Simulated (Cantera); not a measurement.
Predominance diagram of Fe at 1775 K against the partial pressures of O2 and H2O (log10, bar). Cantera with NASA thermochemical tables; ideal gases at 1 bar, condensed phases pure. Candidates: Fe(δ), FeO(l), Fe2O3(s), Fe3O4(s). Only these pure phases compete in this equilibrium. FeO: taken at fixed stoichiometry.

```
log p(H2O) \ log p(O2)
        columns: -8, -7.6, -7.2, -6.7, -6.3, -5.9, -5.5, -5.1, -4.6, -4.2, -3.8, -3.4, -2.9, -2.5, -2.1, -1.7, -1.3, -0.8, -0.4, 0
      0  A A A A A A A A B B B B B B B B B B B B
     -1  A A A A A A A A B B B B B B B B B B B B
     -2  A A A A A A A A B B B B B B B B B B B B
     -3  A A A A A A A A B B B B B B B B B B B B
     -4  A A A A A A A A B B B B B B B B B B B B
     -5  A A A A A A A A B B B B B B B B B B B B
     -6  A A A A A A A A B B B B B B B B B B B B
     -7  A A A A A A A A B B B B B B B B B B B B
     -8  A A A A A A A A B B B B B B B B B B B B
     -9  A A A A A A A A B B B B B B B B B B B B
    -10  A A A A A A A A B B B B B B B B B B B B
```

A: FeO(l); B: Fe3O4(s).
